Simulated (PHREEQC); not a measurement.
PHREEQC input (ion-association model, wateq4f.dat):

```
SOLUTION 1
  temp 20
  units mmol/kgw
  pH 7 charge
  Br 2.2
  Cl 55.23
  Fe(3) 0.41
  Mg 27
  C(4) 1 CO2(g) -3.5
END
```

Output (species under 1e-10 mol/kgw left out):

```
Initial solution 1.

-----------------------------Solution composition------------------------------

	Elements           Molality       Moles

	Br                2.200e-03   2.200e-03
	C(4)              1.216e-05   1.216e-05  Equilibrium with CO2(g)
	Cl                5.523e-02   5.523e-02
	Fe(3)             4.100e-04   4.100e-04
	Mg                2.700e-02   2.700e-02

----------------------------Description of solution----------------------------

                                       pH  =   2.700      Charge balance
                                       pe  =   4.000
                        Activity of water  =   0.999
                 Ionic strength (mol/kgw)  =   8.503e-02
                       Mass of water (kg)  =   1.000e+00
                 Total alkalinity (eq/kg)  =  -3.020e-03
                       Total CO2 (mol/kg)  =   1.216e-05
                       Temperature (°C)  =  20.00
                  Electrical balance (eq)  =   4.190e-12
 Percent error, 100*(Cat-|An|)/(Cat+|An|)  =   0.00
                               Iterations  =  10
                                  Total H  = 1.110150e+02
                                  Total O  = 5.550644e+01

----------------------------Distribution of species----------------------------

                                               Log       Log       Log    mole V
   Species          Molality    Activity  Molality  Activity     Gamma  cm³/mol

   H+              2.397e-03   1.997e-03    -2.620    -2.700    -0.079      0.00
   H2O             5.551e+01   9.985e-01     1.744    -0.001     0.000     18.05
Br            2.200e-03
   Br-             2.200e-03   1.742e-03    -2.658    -2.759    -0.101     (0)
C(4)          1.216e-05
   CO2             1.215e-05   1.239e-05    -4.915    -4.907     0.009     (0)
   HCO3-           3.217e-09   2.571e-09    -8.493    -8.590    -0.097     (0)
   MgHCO3+         4.348e-10   3.401e-10    -9.362    -9.468    -0.107     (0)
Cl            5.523e-02
   Cl-             5.514e-02   4.288e-02    -1.259    -1.368    -0.109     (0)
   FeCl+2          7.501e-05   2.992e-05    -4.125    -4.524    -0.399     (0)
   FeCl2+          8.500e-06   6.732e-06    -5.071    -5.172    -0.101     (0)
   FeCl3           2.830e-08   2.886e-08    -7.548    -7.540     0.009     (0)
Fe(3)         4.100e-04
   FeOH+2          1.629e-04   6.496e-05    -3.788    -4.187    -0.399     (0)
   Fe+3            1.404e-04   2.715e-05    -3.853    -4.566    -0.714     (0)
   FeCl+2          7.501e-05   2.992e-05    -4.125    -4.524    -0.399     (0)
   Fe(OH)2+        1.109e-05   8.867e-06    -4.955    -5.052    -0.097     (0)
   FeCl2+          8.500e-06   6.732e-06    -5.071    -5.172    -0.101     (0)
   Fe2(OH)2+4      5.848e-06   1.401e-07    -5.233    -6.853    -1.621     (0)
   Fe3(OH)4+5      1.413e-07   4.150e-10    -6.850    -9.382    -2.532     (0)
   FeCl3           2.830e-08   2.886e-08    -7.548    -7.540     0.009     (0)
   Fe(OH)3         4.487e-10   4.575e-10    -9.348    -9.340     0.009     (0)
Mg            2.700e-02
   Mg+2            2.700e-02   1.153e-02    -1.569    -1.938    -0.370     (0)
   MgHCO3+         4.348e-10   3.401e-10    -9.362    -9.468    -0.107     (0)

------------------------------Saturation indices-------------------------------

  Phase               SI** log IAP   log K(293 K,   1 atm)

  Brucite         -13.72      3.46   17.18  Mg(OH)2
  CO2(g)           -3.50     -4.91   -1.41  CO2
  Fe(OH)2.7Cl.3     5.35      2.31   -3.04  Fe(OH)2.7Cl0.3
  Fe(OH)3(a)       -1.36      3.53    4.89  Fe(OH)3
  Goethite          4.35      3.53   -0.82  FeOOH
  H2(g)           -13.40    -16.53   -3.13  H2
  H2O(g)           -1.64     -0.00    1.64  H2O
  Hematite         10.69      7.06   -3.62  Fe2O3
  Maghemite         0.68      7.06    6.39  Fe2O3
  Magnesite       -10.25    -18.20   -7.95  MgCO3
  O2(g)           -58.11    -60.97   -2.85  O2

**For a gas, SI = log10(fugacity). Fugacity = pressure * phi / 1 atm.
  For ideal gases, phi = 1.
```

No solid was allowed to form. Examples of supersaturated solids here: Hematite (slow to form), Goethite (slow to form). Others may be too. Species that the database lacks are ignored. Rows of some solids may be left out of the saturation table. The pe isn't typed and stays at its default of 4, so the indices of metals, sulfur and redox gases mean little.
